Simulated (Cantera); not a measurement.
# Thermodynamics of abatement and gas-phase synthesis, feed SF6 + SO2 + O2

A closed system holds: 1 mol SF6, 0.026 mol SO2, 3.2 mol O2, held at 2027 °C and 750 Torr.

Equilibrium computed with Cantera from the NASA thermochemical tables; the gas is ideal and each condensed phase is pure. Candidate condensed phases: S; 25 gas species. The tables' values for SOF2, SF3 are old estimates; treat these amounts as uncertain. Equilibrium is a limit: real reactors are often held back by kinetics, nucleation or transport.

```yaml
x(F): 0.628
x(O2): 0.254
x(SO2): 0.0937
x(SOF2): 0.0148
x(SO2F2): 0.00455
x(O): 0.00250
x(SF2): 0.000847
x(F2): 0.000488
x(SO): 0.000294
gas_amount: 8.935 mol
log10 activity of S(l) (absent): -6.54
```
